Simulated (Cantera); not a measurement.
Source: NASA polynomial tables (part measured, part estimated), evaluated in Cantera. Values are per mole of reaction as written; species without (g) are pure solids or liquids, kept so even where they would boil at 1 bar. NbO: taken at fixed stoichiometry.

3 N2O(g) + 2 NbO = Nb2O5 + 6 N(g)

```json
[
 {"T (K)": "1475", "ΔH° (kJ)": "?", "ΔS° (J/K)": "?", "ΔG° (kJ)": "?", "log10 K": "?", "condensed phases": "NbO(s), Nb2O5(s)"},
 {"T (K)": "1525", "ΔH° (kJ)": "?", "ΔS° (J/K)": "?", "ΔG° (kJ)": "?", "log10 K": "?", "condensed phases": "NbO(s), Nb2O5(s)"},
 {"T (K)": "1575", "ΔH° (kJ)": "?", "ΔS° (J/K)": "?", "ΔG° (kJ)": "?", "log10 K": "?", "condensed phases": "NbO(s), Nb2O5(s)"},
 {"T (K)": "1625", "ΔH° (kJ)": "1576.2", "ΔS° (J/K)": "373.1", "ΔG° (kJ)": "970.0", "log10 K": "-31.18", "condensed phases": "NbO(s), Nb2O5(s)"},
 {"T (K)": "1675", "ΔH° (kJ)": "?", "ΔS° (J/K)": "?", "ΔG° (kJ)": "?", "log10 K": "?", "condensed phases": "NbO(s), Nb2O5(s)"},
 {"T (K)": "1725", "ΔH° (kJ)": "1577.4", "ΔS° (J/K)": "373.8", "ΔG° (kJ)": "932.6", "log10 K": "-28.24", "condensed phases": "NbO(s), Nb2O5(s)"},
 {"T (K)": "1775", "ΔH° (kJ)": "1577.9", "ΔS° (J/K)": "374.1", "ΔG° (kJ)": "913.9", "log10 K": "-26.89", "condensed phases": "NbO(s), Nb2O5(s)"},
 {"T (K)": "1825", "ΔH° (kJ)": "1685.0", "ΔS° (J/K)": "434.0", "ΔG° (kJ)": "892.9", "log10 K": "-25.55", "condensed phases": "NbO(s), Nb2O5(l)"}
]
```

What belongs in the gaps?


- 1475, ΔH° (kJ): 1573.9
- 1475, ΔS° (J/K): 371.5
- 1475, ΔG° (kJ): 1025.8
- 1475, log10 K: -36.33
- 1525, ΔH° (kJ): 1574.7
- 1525, ΔS° (J/K): 372.1
- 1525, ΔG° (kJ): 1007.2
- 1525, log10 K: -34.50
- 1575, ΔH° (kJ): 1575.5
- 1575, ΔS° (J/K): 372.6
- 1575, ΔG° (kJ): 988.6
- 1575, log10 K: -32.79
- 1675, ΔH° (kJ): 1576.9
- 1675, ΔS° (J/K): 373.5
- 1675, ΔG° (kJ): 951.3
- 1675, log10 K: -29.67
